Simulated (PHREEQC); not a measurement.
Part of a PHREEQC output (ion-association model, phreeqc.dat) (species under 1e-09 mol/kgw left out):

```
Initial solution 1.

-----------------------------Solution composition------------------------------

	Elements           Molality       Moles

	Cl                1.300e-01   1.300e-01
	F                 1.300e-03   1.300e-03
	K                 1.300e-01   1.300e-01
	N(-3)             5.700e-02   5.700e-02

----------------------------Description of solution----------------------------

                                       pH  =  10.503      Charge balance
                                       pe  =   4.000
    Specific Conductance (µS/cm,  35°C)  = 20036
                        Density (g/cm³)  =   0.99965
                               Volume (L)  =   1.01106
                        Activity of water  =   0.995
                 Ionic strength (mol/kgw)  =   1.322e-01
                       Mass of water (kg)  =   1.000e+00
                 Total alkalinity (eq/kg)  =   5.570e-02
                       Temperature (°C)  =  35.00
                  Electrical balance (eq)  =  -5.086e-13
 Percent error, 100*(Cat-|An|)/(Cat+|An|)  =  -0.00
                               Iterations  =   8
                                  Total H  = 1.111865e+02
                                  Total O  = 5.550712e+01

----------------------------Distribution of species----------------------------

                                               Log       Log       Log    mole V
   Species          Molality    Activity  Molality  Activity     Gamma  cm³/mol

   OH-             8.990e-04   6.619e-04    -3.046    -3.179    -0.133     -3.36
   H2O             5.551e+01   9.946e-01     1.744    -0.002     0.000     18.12
Cl            1.300e-01
   Cl-             1.300e-01   9.654e-02    -0.886    -1.015    -0.129     18.59
F             1.300e-03
   F-              1.300e-03   9.572e-04    -2.886    -3.019    -0.133     -0.95
K             1.300e-01
   K+              1.300e-01   9.616e-02    -0.886    -1.017    -0.131      9.57
N(-3)         5.700e-02
   NH3             5.480e-02   5.649e-02    -1.261    -1.248     0.013     24.72
   NH4+            2.199e-03   1.574e-03    -2.658    -2.803    -0.145     18.43

------------------------------Saturation indices-------------------------------

  Phase               SI** log IAP   log K(308 K,   1 atm)

  H2(g)           -29.08    -32.20   -3.12  H2
  H2O(g)           -1.26     -0.00    1.26  H2O
  NH3(g)           -2.84     -1.25    1.60  NH3
  O2(g)           -21.91    -24.87   -2.96  O2
  Sylvite          -2.98     -2.03    0.95  KCl

**For a gas, SI = log10(fugacity). Fugacity = pressure * phi / 1 atm.
  For ideal gases, phi = 1.
```

Task: What share of the N does its main species hold, and what mean charge does dissolved N carry?

Result: NH3 holds 96 % of the N; over all its species the charge per N is 0.04.

This is a speciation only: nothing precipitates in the calculation. Rows of some solids may be left out of the saturation table. The pe isn't typed and stays at its default of 4, so the indices of metals, sulfur and redox gases mean little. Solids whose constants lack an enthalpy keep their 25 °C log K in the table.
